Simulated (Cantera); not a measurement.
A perfectly stirred reactor is fed with CH4 : H2O = 1 : 4.5 (molar parts), at 0.570 bar; it is held at 2050 K, and followed from long to short residence time.

Detailed kinetics in Cantera: GRI-Mech 3.0 (53 species, 325 reactions).

Problem. What does this change do: H2O 4.5 to 9.7 parts?

Solution. 
| quantity | before | after |
|---|---|---|
| x(CH4) at τ = 8.40 s | 3.77e-5 | 9.13e-6 |
| x(H2O) at τ = 8.40 s | 0.442 | 0.657 |
| x(CH2O) at τ = 8.40 s | 4.97e-8 | 2.98e-8 |
| x(CH3) at τ = 8.40 s | 3.35e-6 | 1.03e-6 |
| x(H2O2) at τ = 8.40 s | 4.08e-10 | 1.47e-9 |
| x(CH4) at τ = 58.0 ms | 0.00424 | 0.00151 |
| x(H2O) at τ = 58.0 ms | 0.455 | 0.662 |
| x(CH2O) at τ = 58.0 ms | 4.42e-6 | 3.96e-6 |
| x(CH3) at τ = 58.0 ms | 0.000360 | 0.000153 |
| x(H2O2) at τ = 58.0 ms | 3.97e-10 | 1.19e-9 |

Problem. What does this change do: pressure from 0.570 bar to 16.0 bar?

Solution. 
| quantity | before | after |
|---|---|---|
| x(CH4) at τ = 8.40 s | 3.77e-5 | 2.22e-5 |
| x(H2O) at τ = 8.40 s | 0.442 | 0.443 |
| x(CH2O) at τ = 8.40 s | 4.97e-8 | 3.08e-7 |
| x(CH3) at τ = 8.40 s | 3.35e-6 | 3.80e-7 |
| x(H2O2) at τ = 8.40 s | 4.08e-10 | 4.23e-10 |
| x(CH4) at τ = 58.0 ms | 0.00424 | 0.00266 |
| x(H2O) at τ = 58.0 ms | 0.455 | 0.448 |
| x(CH2O) at τ = 58.0 ms | 4.42e-6 | 1.19e-6 |
| x(CH3) at τ = 58.0 ms | 0.000360 | 4.53e-5 |
| x(H2O2) at τ = 58.0 ms | 3.97e-10 | 4.31e-10 |
The pressure lies above the range GRI-Mech 3.0 was tuned for (to about 10 atm).
